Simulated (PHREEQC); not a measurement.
A solution holds 0.0063 mol/kgw FeCl3, 0.045 mol/kgw CuCl2 and 0.00076 mol/kgw Na2SO4, at 25 °C. It is in equilibrium with CO2 at log p = -2 (atm). Otherwise closed; pH follows from the charge balance.

Equilibrium calculation in PHREEQC: ion-association model, phreeqc.dat.

### Question
Give the saturation index SI = log(IAP/K) of Hematite (Fe2O3), Halite (NaCl), Goethite (FeOOH), Fe(OH)3(a) (Fe(OH)3), before anything precipitates. Which could form?

### Answer
Hematite +12.14; Halite -5.63; Goethite +5.06; Fe(OH)3(a) -0.83. Supersaturated: Hematite, Goethite. (pH 2.59.)
